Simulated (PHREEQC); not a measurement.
Predominance of Fe at 25 °C: total Fe 5e-06 mol/kgw, in an inert sodium salt; pH is set by adding NaOH or an inert acid, and the ionic strength runs from 0.0010 to 0.14 mol/kgw over the map. No CO2 enters from the air. The second axis is pe, inside the stability field of water, with full redox equilibrium. Solids allowed: Goethite, Magnetite. Others were left out.  Each point names the form that holds most of the Fe.

All values are PHREEQC results (ion-association model, wateq4f.dat), not measurements.

Problem. Which form predominates at each of these points? (1) pH 2, pe 8 (Eh 0.47 V); (2) pH 2, pe 3 (Eh 0.18 V); (3) pH 11, pe -1 (Eh -0.06 V); (4) pH 4, pe 14 (Eh 0.83 V); (5) pH 8, pe -3 (Eh -0.18 V); (6) pH 13, pe -10 (Eh -0.59 V).

Solution. (1) Fe+2; (2) Fe+2; (3) Goethite (solid); (4) Goethite (solid); (5) Magnetite (solid); (6) Magnetite (solid).

Phases and species missing from the database can't appear, and slow reactions may keep a real system off this map.  Solid Fe(OH)2 and iron metal are not in the database.
